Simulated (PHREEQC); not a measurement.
Predominance of Fe at 25 °C: total Fe 3e-05 mol/kgw, in an inert sodium salt; pH is set by adding NaOH or an inert acid, and the ionic strength runs from 0.10 to 0.63 mol/kgw over the map. No CO2 enters from the air. The second axis is log10 of total S(6) in mol/kgw; Fe is present as Fe(3), under 0.21 atm of O2. The run lets Hematite, Jarosite-Na precipitate or redissolve, and no other solid.  Each point names the form that holds most of the Fe.

All values are PHREEQC results (ion-association model, wateq4f.dat), not measurements.

Task: At log total S(6) = -1.32, how does the predominant form change with pH (grid from 1 to 9, step 0.67)?

Result: FeSO4+ at pH 1; Hematite (solid) at pH 1.67 to 9.

Task: At log total S(6) = -1.73, how does the predominant form change with pH (grid from 1 to 9, step 0.67)?

Result: FeSO4+ at pH 1; Hematite (solid) at pH 1.67 to 9.

Phases and species missing from the database can't appear, and slow reactions may keep a real system off this map.
